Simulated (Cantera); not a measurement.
A perfectly stirred reactor is fed with C2H6 : O2 : N2 = 1 : 4.27 : 16 (molar parts), at 940000 Pa; it is adiabatic with a 525 K inlet, and is followed from long to short residence time, starting on the burning branch (τ in s: 0.25, 0.077, 0.024, 0.0075, 0.0023, 0.00072, 0.00022, 7e-05, 2.2e-05, 6.8e-06).

Model: GRI-Mech 3.0 (53 species, 325 reactions), integrated in Cantera.

Q: Predict: blow-out, bracketed by the residence times tried; x(C2H6) at τ = 0.250 s; x(O2) at τ = 0.250 s; x(CH2) at τ = 0.250 s; x(CH2O) at τ = 0.250 s; x(H) at τ = 0.250 s; x(C2H6) at τ = 0.720 ms; x(O2) at τ = 0.720 ms; x(CH2) at τ = 0.720 ms; x(CH2O) at τ = 0.720 ms; x(H) at τ = 0.720 ms.

A: 
```json
{
  "blow_out_bracketed_by_the_residence_times_tried": "burning at 22.0 µs, out at 6.80 µs",
  "x(C2H6) at τ = 0.250 s": "1.89e-8",
  "x(O2) at τ = 0.250 s": "0.0334",
  "x(CH2) at τ = 0.250 s": "3.42e-9",
  "x(CH2O) at τ = 0.250 s": "2.58e-8",
  "x(H) at τ = 0.250 s": "4.17e-5",
  "x(C2H6) at τ = 0.720 ms": "4.94e-6",
  "x(O2) at τ = 0.720 ms": "0.0369",
  "x(CH2) at τ = 0.720 ms": "7.99e-7",
  "x(CH2O) at τ = 0.720 ms": "4.61e-6",
  "x(H) at τ = 0.720 ms": "0.000209"
}
```
